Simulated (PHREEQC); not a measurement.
A made-up water analysis in mg/kgw, 25 °C, pH 6.53, pe 0.5:

```tsv
constituent	mg/kgw
Na	25.4
K	19.8
Ca	87.9
Mg	2.7
Cl	119
S(6) as SO4	101
Alkalinity as HCO3	49.3
B	0.325
Fe(2)	2.36
N(-3) as NH4	0.0662
Ba	0.676
```

Valence states are taken as typed.

The numbers come from PHREEQC with the ion-association model, wateq4f.dat.

This is a speciation only: nothing precipitates in the calculation.

Problem. Order these Ba species by the share of Ba that they hold, largest first: BaSO4, BaHCO3+, Ba+2.

Solution. Ba+2 (83 %), BaSO4 (17 %), BaHCO3+ (0.43 %)

Problem. Order these Mg species by the share of Mg that they hold, largest first: MgHCO3+, Mg+2, MgSO4.

Solution. Mg+2 (91 %), MgSO4 (8.6 %), MgHCO3+ (0.58 %)

The pH is 6.53 and the ionic strength 0.00895 mol/kgw. The solution is supersaturated, for example in Barite, so a real one may precipitate; this is no full list. Complexes and solids missing from the database can't appear.
